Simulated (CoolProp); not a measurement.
A single-stage vapour-compression cycle with the fluid: evaporating at 264.15 K (dew point), condensing at 334.15 K (bubble point), superheat 2 K, subcooling 2 K, compressor efficiency 0.9, no pressure losses. The same conditions are run with several fluids, on thermodynamics alone (safety and materials aside).

Computed with CoolProp (reference Helmholtz-energy equation of state of each fluid (R1336mzz(Z): McLinden 2020; R1234yf: Lemmon 2022; R1132(E): Akasaka 2024; cis-2-butene: Lemmon 2005; C3F8 (R218): Lemmon 2006; R245fa: Akasaka 2015)).

| fluid | cooling COP | pressure ratio | discharge temperature (K) | refrigerating effect (kJ/kg) | volumetric capacity (kJ/m³) |
|---|---|---|---|---|---|
| R1336mzz(Z) | 2.35 | 16.0 | 334.2 | 102 | 120 |
| R1234yf | 1.92 | 7.30 | 335.4 | 75.3 | 969 |
| R1132(E) | 1.96 | ? | 367.1 | 132 | 2620 |
| cis-2-butene | 2.58 | 9.79 | 349.0 | ? | 436 |
| C3F8 (R218) | 0.763 | 6.79 | 334.2 | 14.6 | 426 |
| R245fa | 2.41 | ? | 334.1 | 121 | 260 |

Problem. Some entries are withheld; supply them.

Solution. 
- R1132(E), pressure ratio: 6.26
- cis-2-butene, refrigerating effect (kJ/kg): 276
- R245fa, pressure ratio: 13.7

The compression ends wet for: R1336mzz(Z); C3F8 (R218); R245fa.
